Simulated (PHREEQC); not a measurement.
A made-up water analysis in mmol/kgw, 25 °C, pH 6.87: Na 114; K 12.3; Ca 8.83; Mg 25.3; Cl 182; S(6) 7.09; Alkalinity (meq/kgw) 0.000245; Sr 0.202; Ba 0.02.

Cl is adjusted to close the charge balance.
Valence states are taken as typed.

All values are PHREEQC results (Pitzer model, pitzer.dat), not measurements.

```json
{
 "ionic_strength": "0.236 mol/kgw",
 "activity_of_water": "0.994",
 "specific_conductance": "18800 µS/cm",
 "density": "1.005 g/cm³",
 "osmotic_coefficient": "0.895"
}
```

```json
[
 {"species": "Cl-", "molality": "0.181", "activity": "0.127", "log γ": "-0.152"},
 {"species": "Na+", "molality": "0.114", "activity": "0.0850", "log γ": "-0.128"},
 {"species": "Mg+2", "molality": "0.0253", "activity": "0.00770", "log γ": "-0.517"},
 {"species": "K+", "molality": "0.0123", "activity": "0.00889", "log γ": "-0.141"},
 {"species": "Ca+2", "molality": "0.00883", "activity": "0.00253", "log γ": "-0.543"},
 {"species": "SO4-2", "molality": "0.00709", "activity": "0.00120", "log γ": "-0.771"},
 {"species": "Sr+2", "molality": "0.000202", "activity": "5.88e-5", "log γ": "-0.536"},
 {"species": "Ba+2", "molality": "2.00e-5", "activity": "5.32e-6", "log γ": "-0.575"},
 {"species": "HCO3-", "molality": "2.23e-7", "activity": "1.65e-7", "log γ": "-0.131"},
 {"species": "H+", "molality": "1.73e-7", "activity": "1.35e-7", "log γ": "-0.109"},
 {"species": "OH-", "molality": "1.18e-7", "activity": "7.46e-8", "log γ": "-0.200"},
 {"species": "MgOH+", "molality": "9.75e-8", "activity": "8.81e-8", "log γ": "-0.044"},
 {"species": "CO2", "molality": "4.75e-8", "activity": "4.90e-8", "log γ": "0.014"},
 {"species": "HSO4-", "molality": "2.15e-8", "activity": "1.54e-8", "log γ": "-0.144"}
]
```

No solid was allowed to form. Examples of supersaturated solids here: Barite. Others may be too.
